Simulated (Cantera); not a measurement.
## Reactions in the system N-O-V

Standard-state values (1 bar) from the NASA 1993 polynomials, evaluated with Cantera. Values are per mole of reaction as written; species without (g) are pure solids or liquids, kept so even where they would boil at 1 bar. VN, VO: taken at fixed stoichiometry.

6 VN + 4 O3(g) = 6 N(g) + 3 V2O4

| T (K) | ΔH° (kJ) | ΔS° (J/K) | ΔG° (kJ) | log10 K |
|---|---|---|---|---|
| 698 | -648.5 | 204.3 | -791.1 | 59.20 |
| 723 | -646.7 | 206.8 | -796.2 | 57.52 |
| 748 | -644.9 | 209.3 | -801.4 | 55.96 |
| 773 | -643.1 | 211.6 | -806.7 | 54.51 |
| 798 | -641.4 | 213.7 | -812.0 | 53.15 |
| 823 | -639.7 | 215.8 | -817.4 | 51.88 |

NO(g) + V2O3 = 2 VO + NO2(g)

```json
[
 {"T (K)": "698", "ΔH° (kJ)": "295.6", "ΔS° (J/K)": "3.7", "ΔG° (kJ)": "293.0", "log10 K": "-21.93"},
 {"T (K)": "723", "ΔH° (kJ)": "295.5", "ΔS° (J/K)": "3.6", "ΔG° (kJ)": "292.9", "log10 K": "-21.16"},
 {"T (K)": "748", "ΔH° (kJ)": "295.5", "ΔS° (J/K)": "3.6", "ΔG° (kJ)": "292.8", "log10 K": "-20.45"},
 {"T (K)": "773", "ΔH° (kJ)": "295.4", "ΔS° (J/K)": "3.5", "ΔG° (kJ)": "292.7", "log10 K": "-19.78"},
 {"T (K)": "798", "ΔH° (kJ)": "295.4", "ΔS° (J/K)": "3.5", "ΔG° (kJ)": "292.6", "log10 K": "-19.16"},
 {"T (K)": "823", "ΔH° (kJ)": "295.4", "ΔS° (J/K)": "3.4", "ΔG° (kJ)": "292.6", "log10 K": "-18.57"}
]
```

N2(g) + VO = VN + NO(g)

| T (K) | ΔH° (kJ) | ΔS° (J/K) | ΔG° (kJ) | log10 K |
|---|---|---|---|---|
| 698 | 303.9 | 13.0 | 294.9 | -22.07 |
| 723 | 303.8 | 12.8 | 294.5 | -21.28 |
| 748 | 303.7 | 12.7 | 294.2 | -20.55 |
| 773 | 303.6 | 12.5 | 293.9 | -19.86 |
| 798 | 303.5 | 12.4 | 293.6 | -19.22 |
| 823 | 303.4 | 12.2 | 293.3 | -18.61 |
